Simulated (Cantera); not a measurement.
A Cantera script and its output.

```python
import numpy as np
import cantera as ct

gas = ct.Solution("gri30.yaml")
gas.TPX = 723, 400000, {'C2H6': 1, 'O2': 7.29, 'N2': 27.4}
inlet = ct.Reservoir(gas, clone=True)
gas.equilibrate("HP")  # start burning
reactor = ct.IdealGasConstPressureReactor(gas, energy="on", clone=False)
exhaust = ct.Reservoir(gas, clone=True)
tau = [0.02, 0.0081, 0.0032, 0.0013, 0.00051, 0.0002, 8e-05, 3.2e-05, 1.3e-05][0]
for a, b in ((inlet, reactor), (reactor, exhaust)):
    ct.MassFlowController(a, b, mdot=lambda t: reactor.mass / tau)
net = ct.ReactorNet([reactor])
show = ['C2H6', 'O2', 'H2O', 'NO', 'O']

rows = []
print(f"{'tau/s':>10s}{'T/K':>9s}" + "".join(f"{s:>11s}" for s in show))
for tau in [0.02, 0.0081, 0.0032, 0.0013, 0.00051, 0.0002, 8e-05, 3.2e-05, 1.3e-05]:
    net.initial_time = 0.0
    net.advance(30 * tau)
    before = gas.X
    net.advance(40 * tau)
    drift = np.max(np.abs(gas.X - before) / (gas.X + 1e-9))
    rows.append([gas.T, *gas[show].X, drift])
    print(f"{tau:10.3e}{gas.T:9.1f}" + "".join(f"{x:11.3e}" for x in gas[show].X))
```

Output:

```
     tau/s      T/K       C2H6         O2        H2O         NO          O
 2.000e-02   1806.6  2.014e-06  1.046e-01  8.235e-02  1.626e-05  1.061e-04
 8.100e-03   1802.2  3.810e-06  1.047e-01  8.214e-02  1.443e-05  1.808e-04
 3.200e-03   1794.5  7.222e-06  1.049e-01  8.183e-02  1.232e-05  3.123e-04
 1.300e-03   1781.8  1.348e-05  1.053e-01  8.139e-02  9.579e-06  5.160e-04
 5.100e-04   1758.9  2.668e-05  1.062e-01  8.073e-02  6.559e-06  8.171e-04
 2.000e-04   1717.0  5.861e-05  1.084e-01  7.973e-02  3.874e-06  1.135e-03
 8.000e-05   1617.0  2.067e-04  1.154e-01  7.747e-02  1.121e-06  9.151e-04
 3.200e-05    723.0  2.802e-02  2.043e-01 -3.645e-15 -1.250e-20  2.879e-23
 1.300e-05    723.0  2.802e-02  2.043e-01  3.358e-19  1.113e-24  1.221e-23
```

Detailed kinetics in Cantera: GRI-Mech 3.0 (53 species, 325 reactions).
